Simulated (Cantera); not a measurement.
What does this Cantera script print?

```python
import numpy as np
import cantera as ct

gas_names = """
    Fe FeO Fe(OH)2 H HO2 H2 H2O H2O2 H2S H2SO4 O OH O2 O3 S SH SO SO2 SO3 S2 S2O S8
""".split()
cond_names = """
    Fe(a) Fe(c) Fe(d) Fe(L) FeO(s) FeO(L) Fe(OH)2(s) Fe(OH)3(s) FeS(a) FeS(b) FeS(c) FeS(L) FeSO4(s)
    FeS2(s) Fe2O3(s) Fe2S3O12(s) Fe3O4(s) H2O(s) H2O(L) H2SO4(L) S(cr1) S(cr2) S(L)
""".split()


# ... load() reads the species with a 1 bar reference pressure and builds the phases ...
atoms = {
    'Fe2O3': {'Fe': 2, 'O': 3},
    'SO2': {'S': 1, 'O': 2},
    'H2O': {'H': 2, 'O': 1},
    'H2S': {'H': 2, 'S': 1},
}
top_T = {'FeSO4(s)': 950, 'FeS2(s)': 1010, 'Fe2O3(s)': 1830, 'Fe2S3O12(s)': 1100, 'Fe3O4(s)': 1870}  # K; cautious upper limits of use, not melting points


# ... equilibrate(T, P, feed) seeds the gas with the atoms and calls Mixture.equilibrate('TP', solver="vcs", rtol=1e-11, max_steps=5000) ...
results = []
feed = {'Fe2O3': 1, 'SO2': 0.12, 'H2O': 0.78, 'H2S': 0.052}  # mol
for P in [1000, 3000, 8800, 26000, 77000, 230000, 680000, 2000000]:
    for T in [950, 1050, 1150, 1250, 1350, 1450, 1550, 1650, 1750, 1850]:
        mix = equilibrate(T, P, feed)
        results.append((T, P, feed, dict(zip(mix.species_names, mix.species_moles))))

for T, P, feed, n in results:
    print(f"{T:7g} {P:10.4g}  " + (" + ".join(c for c in cond_names if n.get(c, 0) > 1e-12) or "gas only"))
```

Output:

```
    950       1000  Fe2O3(s) + Fe3O4(s)
   1050       1000  Fe2O3(s) + Fe3O4(s)
   1150       1000  Fe2O3(s) + Fe3O4(s)
   1250       1000  Fe2O3(s) + Fe3O4(s)
   1350       1000  Fe2O3(s) + Fe3O4(s)
   1450       1000  Fe3O4(s)
   1550       1000  Fe3O4(s)
   1650       1000  Fe3O4(s)
   1750       1000  Fe3O4(s)
   1850       1000  Fe3O4(s)
    950       3000  Fe2O3(s) + Fe3O4(s)
   1050       3000  Fe2O3(s) + Fe3O4(s)
   1150       3000  Fe2O3(s) + Fe3O4(s)
   1250       3000  Fe2O3(s) + Fe3O4(s)
   1350       3000  Fe2O3(s) + Fe3O4(s)
   1450       3000  Fe2O3(s) + Fe3O4(s)
   1550       3000  Fe3O4(s)
   1650       3000  Fe3O4(s)
   1750       3000  Fe3O4(s)
   1850       3000  Fe3O4(s)
    950       8800  Fe2O3(s) + Fe3O4(s)
   1050       8800  Fe2O3(s) + Fe3O4(s)
   1150       8800  Fe2O3(s) + Fe3O4(s)
   1250       8800  Fe2O3(s) + Fe3O4(s)
   1350       8800  Fe2O3(s) + Fe3O4(s)
   1450       8800  Fe2O3(s) + Fe3O4(s)
   1550       8800  Fe3O4(s)
   1650       8800  Fe3O4(s)
   1750       8800  Fe3O4(s)
   1850       8800  Fe3O4(s)
    950    2.6e+04  Fe2O3(s) + Fe3O4(s)
   1050    2.6e+04  Fe2O3(s) + Fe3O4(s)
   1150    2.6e+04  Fe2O3(s) + Fe3O4(s)
   1250    2.6e+04  Fe2O3(s) + Fe3O4(s)
   1350    2.6e+04  Fe2O3(s) + Fe3O4(s)
   1450    2.6e+04  Fe2O3(s) + Fe3O4(s)
   1550    2.6e+04  Fe2O3(s) + Fe3O4(s)
   1650    2.6e+04  Fe3O4(s)
   1750    2.6e+04  Fe3O4(s)
   1850    2.6e+04  Fe3O4(s)
    950    7.7e+04  Fe2O3(s) + Fe3O4(s)
   1050    7.7e+04  Fe2O3(s) + Fe3O4(s)
   1150    7.7e+04  Fe2O3(s) + Fe3O4(s)
   1250    7.7e+04  Fe2O3(s) + Fe3O4(s)
   1350    7.7e+04  Fe2O3(s) + Fe3O4(s)
   1450    7.7e+04  Fe2O3(s) + Fe3O4(s)
   1550    7.7e+04  Fe2O3(s) + Fe3O4(s)
   1650    7.7e+04  Fe3O4(s)
   1750    7.7e+04  Fe3O4(s)
   1850    7.7e+04  Fe3O4(s)
    950    2.3e+05  Fe2O3(s) + Fe3O4(s)
   1050    2.3e+05  Fe2O3(s) + Fe3O4(s)
   1150    2.3e+05  Fe2O3(s) + Fe3O4(s)
   1250    2.3e+05  Fe2O3(s) + Fe3O4(s)
   1350    2.3e+05  Fe2O3(s) + Fe3O4(s)
   1450    2.3e+05  Fe2O3(s) + Fe3O4(s)
   1550    2.3e+05  Fe2O3(s) + Fe3O4(s)
   1650    2.3e+05  Fe2O3(s) + Fe3O4(s)
   1750    2.3e+05  Fe3O4(s)
   1850    2.3e+05  Fe3O4(s)
    950    6.8e+05  Fe2O3(s) + Fe3O4(s)
   1050    6.8e+05  Fe2O3(s) + Fe3O4(s)
   1150    6.8e+05  Fe2O3(s) + Fe3O4(s)
   1250    6.8e+05  Fe2O3(s) + Fe3O4(s)
   1350    6.8e+05  Fe2O3(s) + Fe3O4(s)
   1450    6.8e+05  Fe2O3(s) + Fe3O4(s)
   1550    6.8e+05  Fe2O3(s) + Fe3O4(s)
   1650    6.8e+05  Fe2O3(s) + Fe3O4(s)
   1750    6.8e+05  Fe3O4(s)
   1850    6.8e+05  Fe3O4(s)
    950      2e+06  Fe2O3(s) + Fe3O4(s)
   1050      2e+06  Fe2O3(s) + Fe3O4(s)
   1150      2e+06  Fe2O3(s) + Fe3O4(s)
   1250      2e+06  Fe2O3(s) + Fe3O4(s)
   1350      2e+06  Fe2O3(s) + Fe3O4(s)
   1450      2e+06  Fe2O3(s) + Fe3O4(s)
   1550      2e+06  Fe2O3(s) + Fe3O4(s)
   1650      2e+06  Fe2O3(s) + Fe3O4(s)
   1750      2e+06  Fe2O3(s) + Fe3O4(s)
   1850      2e+06  Fe3O4(s)
```

These are equilibrium values from Cantera (NASA tables, ideal gas, pure condensed phases), not measurements of a reactor. Mutual solubility and eutectic melting of coexisting phases are not modelled.
